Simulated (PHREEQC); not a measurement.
PHREEQC input (ion-association model, phreeqc.dat):

```
SOLUTION 1
  temp 65
  units mol/kgw
  pH 7 charge
  S(6) 0.21425
  Cu(2) 0.00025
  Mn(2) 0.19
END
```

Output (species under 1e-08 mol/kgw left out):

```
Initial solution 1.

-----------------------------Solution composition------------------------------

	Elements           Molality       Moles

	Cu(2)             2.500e-04   2.500e-04
	Mn(2)             1.900e-01   1.900e-01
	S(6)              2.142e-01   2.142e-01

----------------------------Description of solution----------------------------

                                       pH  =   2.156      Charge balance
                                       pe  =   4.000
    Specific Conductance (µS/cm,  65°C)  = 29630
                        Density (g/cm³)  =   1.00837
                               Volume (L)  =   1.02253
                        Activity of water  =   0.995
                 Ionic strength (mol/kgw)  =   3.306e-01
                       Mass of water (kg)  =   1.000e+00
                 Total alkalinity (eq/kg)  =  -4.800e-02
                       Temperature (°C)  =  65.00
                  Electrical balance (eq)  =   6.634e-15
 Percent error, 100*(Cat-|An|)/(Cat+|An|)  =   0.00
                               Iterations  =  12
                                  Total H  = 1.110604e+02
                                  Total O  = 5.636322e+01

----------------------------Distribution of species----------------------------

                                               Log       Log       Log    mole V
   Species          Molality    Activity  Molality  Activity     Gamma  cm³/mol

   H+              9.120e-03   6.982e-03    -2.040    -2.156    -0.116      0.00
   H2O             5.551e+01   9.948e-01     1.744    -0.002     0.000     18.37
Cu(2)         2.500e-04
   Cu+2            1.286e-04   3.317e-05    -3.891    -4.479    -0.588    -26.19
   CuSO4           1.214e-04   1.310e-04    -3.916    -3.883     0.033     16.25
Mn(2)         1.900e-01
   MnSO4           1.060e-01   1.144e-01    -0.975    -0.941     0.033     11.30
   Mn+2            8.396e-02   2.166e-02    -1.076    -1.664    -0.588    -17.26
S(6)          2.142e-01
   MnSO4           1.060e-01   1.144e-01    -0.975    -0.941     0.033     11.30
   SO4-2           6.921e-02   1.516e-02    -1.160    -1.819    -0.659     18.85
   HSO4-           3.888e-02   2.773e-02    -1.410    -1.557    -0.147     42.09
   CuSO4           1.214e-04   1.310e-04    -3.916    -3.883     0.033     16.25

------------------------------Saturation indices-------------------------------

  Phase               SI** log IAP   log K(338 K,   1 atm)

  H2(g)           -12.48    -15.61   -3.14  H2
  H2O(g)           -0.61     -0.00    0.61  H2O
  Hausmannite     -32.06     20.25   52.30  Mn3O4
  Manganite       -16.54      8.80   25.34  MnOOH
  O2(g)           -46.70    -49.77   -3.08  O2
  Pyrochroite     -12.56      2.64   15.20  Mn(OH)2
  Pyrolusite      -20.78     14.95   35.73  MnO2:H2O

**For a gas, SI = log10(fugacity). Fugacity = pressure * phi / 1 atm.
  For ideal gases, phi = 1.
```

Precipitation was switched off in this run. Complexes and solids missing from the database can't appear. Constants without temperature data keep their 25 °C values here. Rows of some solids may be left out of the saturation table. The pe isn't typed and stays at its default of 4, so the indices of metals, sulfur and redox gases mean little. Solids whose constants lack an enthalpy keep their 25 °C log K in the table.
